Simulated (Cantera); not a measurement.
Input (Python, Cantera) and output of one run.

```python
import numpy as np
import cantera as ct

gas_names = """
    C CCL CCL2 CCL3 CCL4 CH CHCL CHCL3 CH2 CH2CL2 CH3 CH3CL CH4 C2 C2CL2 C2CL4 C2CL6 C2H C2HCL
    C2H2,acetylene C2H2,vinylidene C2H3,vinyl C2H4 C2H5 C2H6 C3 C3H3,propargyl C3H4,allene C3H4,propyne
    C3H4,cyclo- C3H5,allyl C3H6,propylene C3H6,cyclo- C3H7,n-propyl C3H7,i-propyl C3H8 C4 C4H2
    C4H4,1,3-cyclo- C4H6,butadiene C4H6,2-butyne C4H6,cyclo- C4H8,1-butene C4H8,cis2-buten
    C4H8,tr2-butene C4H8,isobutene C4H8,cyclo- C4H9,n-butyl C4H9,i-butyl C4H9,s-butyl C4H9,t-butyl
    C4H10,isobutane C4H10,n-butane C5 C5H6,1,3cyclo- C5H8,cyclo- C5H10,1-pentene C5H10,cyclo-
    C5H11,pentyl C5H11,t-pentyl C5H12,n-pentane C5H12,i-pentane CH3C(CH3)2CH3 C6H2 C6H5,phenyl C6H6
    C6H10,cyclo- C6H12,1-hexene C6H12,cyclo- C6H13,n-hexyl C7H7,benzyl C7H8 C7H14,1-heptene
    C7H15,n-heptyl C7H16,n-heptane C8H8,styrene C8H10,ethylbenz C8H16,1-octene C8H17,n-octyl
    C8H18,isooctane C8H18,n-octane C9H19,n-nonyl C10H8,naphthale C10H21,n-decyl C12H9,o-bipheny
    C12H10,bipheny CL CL2 H HCL H2 Si SiC SiC2 SiC4H12 SiCL SiCL2 SiCL3 SiCL4 SiH SiHCL3 SiH2 SiH2CL2
    SiH3 SiH3CL SiH4 Si2 Si2C Si3
""".split()
cond_names = """
    C(gr) C6H6(L) C7H8(L) C8H18(L),n-octa Si(cr) Si(L) SiC(b)
""".split()


def load(file, names, dense=False):
    # The tables refer to 1 bar. Condensed volumes are neglected.
    table = {s.name: s for s in ct.Species.list_from_file(file)}
    out = []
    for n in names:
        d = dict(table[n].input_data)
        d["thermo"] = dict(d["thermo"], **{"reference-pressure": 1e5})
        if dense:
            d["equation-of-state"] = {"model": "constant-volume", "density": "1e6 g/cm^3"}
        out.append(ct.Species.from_dict(d))
    return out


gas = ct.Solution(thermo="ideal-gas", species=load("nasa_gas.yaml", gas_names))
cond = {s.name: ct.Solution(thermo="fixed-stoichiometry", species=[s], name=s.name)
        for s in load("nasa_condensed.yaml", cond_names, dense=True)}
atoms = {
    'CH3SiCl3': {'C': 1, 'H': 3, 'Si': 1, 'CL': 3},
    'HCl': {'H': 1, 'CL': 1},
    'H2': {'H': 2},
}
top_T = {'C(gr)': 4500, 'SiC(b)': 3050}  # K; cautious upper limits of use, not melting points


def equilibrate(T, P, feed):
    n = {}
    for name, mol in feed.items():
        for a, k in atoms[name].items():
            n[a] = n.get(a, 0.0) + k * mol
    gas.TPX = T, P, n
    mass = sum(n.values()) * gas.mean_molecular_weight
    gas.equilibrate("TP")
    valid = [c for c in cond.values() if c.min_temp <= T <= top_T.get(c.name, c.max_temp)]
    mix = ct.Mixture([(gas, mass / gas.mean_molecular_weight)] + [(c, 0.0) for c in valid])
    mix.T, mix.P = T, P
    mix.equilibrate("TP", solver="gibbs", rtol=1e-10, max_steps=50000)
    return mix


results = []
feed = {'CH3SiCl3': 1, 'HCl': 0.28, 'H2': 120}  # mol
T = 2075  # K
for P in [100, 220, 460, 1000, 2200, 4600, 10000, 22000, 46000, 100000]:
    mix = equilibrate(T, P, feed)
    results.append((T, P, feed, dict(zip(mix.species_names, mix.species_moles))))
    x = sorted(zip(gas.X, gas.species_names), reverse=True)
    print(f"T = {T:g} K  P = {P:g} Pa  gas = {mix.phase_moles(0):.4g} mol")
    print("   x: " + "  ".join(f"{s} {v:.3e}" for v, s in x if v > 0.0001))
    print("   condensed (mol): " + ("  ".join(f"{mix.phase(i).name} {mix.phase_moles(i):.4g}"
          for i in range(1, mix.n_phases) if mix.phase_moles(i) > 1e-12) or "none"))
```

It prints:

```
T = 2075 K  P = 100 Pa  gas = 129.5 mol
   x: H2 8.870e-01  H 7.933e-02  HCL 2.350e-02  Si 6.574e-03  CL 1.551e-03  C2H2,acetylene 1.101e-03  SiC2 3.809e-04  Si2C 2.201e-04  SiH 1.121e-04  SiCL 1.088e-04
   condensed (mol): C(gr) 0.5867
T = 2075 K  P = 220 Pa  gas = 127.3 mol
   x: H2 9.151e-01  H 5.433e-02  HCL 2.441e-02  Si 3.317e-03  C2H2,acetylene 1.135e-03  CL 1.070e-03  SiC2 1.922e-04  Si2C 1.233e-04  SiCL2 1.026e-04
   condensed (mol): C(gr) 0.1599  SiC(b) 0.4854
T = 2075 K  P = 460 Pa  gas = 126 mol
   x: H2 9.332e-01  H 3.794e-02  HCL 2.500e-02  Si 1.726e-03  C2H2,acetylene 9.784e-04  CL 7.500e-04  SiCL2 1.147e-04
   condensed (mol): SiC(b) 0.7233
T = 2075 K  P = 1000 Pa  gas = 125.1 mol
   x: H2 9.462e-01  H 2.591e-02  HCL 2.537e-02  Si 9.935e-04  C2H2,acetylene 6.333e-04  CL 5.126e-04  SiCL2 1.458e-04
   condensed (mol): SiC(b) 0.8285
T = 2075 K  P = 2200 Pa  gas = 124.5 mol
   x: H2 9.552e-01  HCL 2.560e-02  H 1.755e-02  Si 5.543e-04  C2H2,acetylene 4.243e-04  CL 3.471e-04  SiCL2 1.806e-04
   condensed (mol): SiC(b) 0.8881
T = 2075 K  P = 4600 Pa  gas = 124.1 mol
   x: H2 9.609e-01  HCL 2.573e-02  H 1.217e-02  Si 3.115e-04  C2H2,acetylene 3.093e-04  CL 2.406e-04  SiCL2 2.131e-04
   condensed (mol): SiC(b) 0.9194
T = 2075 K  P = 10000 Pa  gas = 123.8 mol
   x: H2 9.650e-01  HCL 2.581e-02  H 8.274e-03  SiCL2 2.436e-04  C2H2,acetylene 2.386e-04  Si 1.635e-04  CL 1.633e-04
   condensed (mol): SiC(b) 0.9375
T = 2075 K  P = 22000 Pa  gas = 123.6 mol
   x: H2 9.678e-01  HCL 2.586e-02  H 5.587e-03  SiCL2 2.693e-04  C2H2,acetylene 1.961e-04  CL 1.102e-04
   condensed (mol): SiC(b) 0.9468
T = 2075 K  P = 46000 Pa  gas = 123.5 mol
   x: H2 9.696e-01  HCL 2.588e-02  H 3.867e-03  SiCL2 2.910e-04  C2H2,acetylene 1.681e-04
   condensed (mol): SiC(b) 0.9505
T = 2075 K  P = 100000 Pa  gas = 123.4 mol
   x: H2 9.708e-01  HCL 2.587e-02  H 2.624e-03  SiCL2 3.185e-04  C2H2,acetylene 1.400e-04  CH4 1.126e-04
   condensed (mol): SiC(b) 0.9505
```

Method: chemical equilibrium by Gibbs-energy minimisation in Cantera with the NASA 1993 tables (ideal gas, pure condensed phases). The feed counts by its element totals alone. The tables' values for SiCl are old estimates; treat these amounts as uncertain. Gases not in the tables: Si2H6 and higher silanes.
